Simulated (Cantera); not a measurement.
**Reactions in the system H-N-O-V**

Standard-state values (1 bar) from the NASA 1993 polynomials, evaluated with Cantera. Values are per mole of reaction as written; species without (g) are pure solids or liquids, kept so even where they would boil at 1 bar. VN, VO: taken at fixed stoichiometry.

3 H(g) + V2O3 + VN → 3 VO + NH3(g)

```json
[
 {"T (K)": "300", "ΔH° (kJ)": "-559.4", "ΔS° (J/K)": "-169.8", "ΔG° (kJ)": "-508.4", "log10 K": "88.53"},
 {"T (K)": "1275", "ΔH° (kJ)": "-582.8", "ΔS° (J/K)": "-209.6", "ΔG° (kJ)": "-315.5", "log10 K": "12.93"},
 {"T (K)": "1325", "ΔH° (kJ)": "-583.2", "ΔS° (J/K)": "-209.9", "ΔG° (kJ)": "-305.1", "log10 K": "12.03"},
 {"T (K)": "1375", "ΔH° (kJ)": "-583.5", "ΔS° (J/K)": "-210.1", "ΔG° (kJ)": "-294.6", "log10 K": "11.19"},
 {"T (K)": "1425", "ΔH° (kJ)": "-583.8", "ΔS° (J/K)": "-210.3", "ΔG° (kJ)": "-284.0", "log10 K": "10.41"},
 {"T (K)": "1475", "ΔH° (kJ)": "-584.0", "ΔS° (J/K)": "-210.5", "ΔG° (kJ)": "-273.5", "log10 K": "9.69"},
 {"T (K)": "1525", "ΔH° (kJ)": "-584.2", "ΔS° (J/K)": "-210.6", "ΔG° (kJ)": "-263.0", "log10 K": "9.01"},
 {"T (K)": "1575", "ΔH° (kJ)": "-584.3", "ΔS° (J/K)": "-210.7", "ΔG° (kJ)": "-252.5", "log10 K": "8.37"},
 {"T (K)": "1625", "ΔH° (kJ)": "-584.4", "ΔS° (J/K)": "-210.8", "ΔG° (kJ)": "-241.9", "log10 K": "7.78"}
]
```

5 H2(g) + 2 N2O(g) + 4 VO2(g) → 5 H2O2(g) + 4 VN

```tsv
T (K)	ΔH° (kJ)	ΔS° (J/K)	ΔG° (kJ)	log10 K
300	-782.9	-833.0	-533.0	92.80
1275	-761.4	-817.1	280.5	-11.49
1325	-758.2	-814.7	321.3	-12.66
1375	-754.9	-812.3	361.9	-13.75
1425	-751.4	-809.8	402.5	-14.75
1475	-747.8	-807.3	442.9	-15.68
1525	-744.0	-804.8	483.2	-16.55
1575	-740.1	-802.2	523.4	-17.36
1625	-736.1	-799.7	563.4	-18.11
```
